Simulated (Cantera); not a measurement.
Carbon deposition, reforming and gasification: CO + NH₃

Charge: 1 mol CO, 0.45 mol NH₃, equilibrated at 627 °C and 0.00410 bar.

Equilibrium computed with Cantera from the NASA thermochemical tables; the gas is ideal and each condensed phase is pure. Candidate condensed phases: C, C₆H₆, C₇H₈, C₈H₁₈, H₂O; 136 gas species. Kinetics and transport are ignored.

```
Property             Value
--------------  ----------
x(CO)                0.517
x(H₂)                0.356
x(N₂)                0.119
x(CO₂)             0.00611
x(H₂O)             0.00183
x(CH₄)            0.000162
n(C(graphite))  0.0147 mol
gas amount       1.885 mol
```
